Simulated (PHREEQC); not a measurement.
PHREEQC input (ion-association model, phreeqc.dat):

```
SOLUTION 1
  temp 20
  units mol/kgw
  pH 7 charge
  N(-3) 0.16
  S(6) 0.01111
  K 0.00982
  P 0.0096
END
```

Output:

```
Initial solution 1.

-----------------------------Solution composition------------------------------

	Elements           Molality       Moles

	K                 9.820e-03   9.820e-03
	N(-3)             1.600e-01   1.600e-01
	P                 9.600e-03   9.600e-03
	S(6)              1.111e-02   1.111e-02

----------------------------Description of solution----------------------------

                                       pH  =  10.135      Charge balance
                                       pe  =   4.000
    Specific Conductance (µS/cm,  20°C)  = 3939
                        Density (g/cm³)  =   0.99934
                               Volume (L)  =   1.00580
                        Activity of water  =   0.997
                 Ionic strength (mol/kgw)  =   5.894e-02
                       Mass of water (kg)  =   1.000e+00
                 Total alkalinity (eq/kg)  =   1.380e-01
                       Temperature (°C)  =  20.00
                  Electrical balance (eq)  =  -1.745e-15
 Percent error, 100*(Cat-|An|)/(Cat+|An|)  =  -0.00
                               Iterations  =   9
                                  Total H  = 1.115339e+02
                                  Total O  = 5.558917e+01

----------------------------Distribution of species----------------------------

                                               Log       Log       Log    mole V
   Species          Molality    Activity  Molality  Activity     Gamma  cm³/mol

   OH-             1.161e-04   9.306e-05    -3.935    -4.031    -0.096     -4.08
   H+              8.646e-11   7.333e-11   -10.063   -10.135    -0.072      0.00
   H2O             5.551e+01   9.968e-01     1.744    -0.001     0.000     18.05
H(0)          7.900e-32
   H2              3.950e-32   4.004e-32   -31.403   -31.397     0.006     28.61
K             9.820e-03
   K+              9.498e-03   7.629e-03    -2.022    -2.118    -0.095      9.01
   KSO4-           2.463e-04   2.021e-04    -3.609    -3.695    -0.086     34.15
   KHPO4-          7.555e-05   6.199e-05    -4.122    -4.208    -0.086     38.74
N(-3)         1.600e-01
   NH3             1.281e-01   1.299e-01    -0.892    -0.886     0.006     24.19
   NH4+            3.031e-02   2.394e-02    -1.518    -1.621    -0.102     17.95
   NH4SO4-         1.562e-03   1.270e-03    -2.806    -2.896    -0.090     36.37
O(0)          1.165e-31
   O2              5.823e-32   5.903e-32   -31.235   -31.229     0.006     29.98
P             9.600e-03
   HPO4-2          9.359e-03   4.167e-03    -2.029    -2.380    -0.351      7.62
   PO4-3           1.595e-04   2.314e-05    -3.797    -4.636    -0.838    -21.15
   KHPO4-          7.555e-05   6.199e-05    -4.122    -4.208    -0.086     38.74
   H2PO4-          6.171e-06   5.064e-06    -5.210    -5.296    -0.086     33.57
   H3PO4           5.076e-14   5.145e-14   -13.294   -13.289     0.006     47.12
S(6)          1.111e-02
   SO4-2           9.301e-03   4.119e-03    -2.031    -2.385    -0.354     14.56
   NH4SO4-         1.562e-03   1.270e-03    -2.806    -2.896    -0.090     36.37
   KSO4-           2.463e-04   2.021e-04    -3.609    -3.695    -0.086     34.15
   HSO4-           3.246e-11   2.639e-11   -10.489   -10.579    -0.090     40.09

------------------------------Saturation indices-------------------------------

  Phase               SI** log IAP   log K(293 K,   1 atm)

  H2(g)           -28.31    -31.40   -3.09  H2
  H2O(g)           -1.64     -0.00    1.63  H2O
  NH3(g)           -2.79     -0.89    1.90  NH3
  O2(g)           -28.37    -31.23   -2.85  O2

**For a gas, SI = log10(fugacity). Fugacity = pressure * phi / 1 atm.
  For ideal gases, phi = 1.
```

No solid was allowed to form. Complexes and solids missing from the database can't appear. Rows of some solids may be left out of the saturation table. The pe isn't typed and stays at its default of 4, so the indices of metals, sulfur and redox gases mean little. The printed conductance leaves out ions that have no diffusion coefficient in the database.
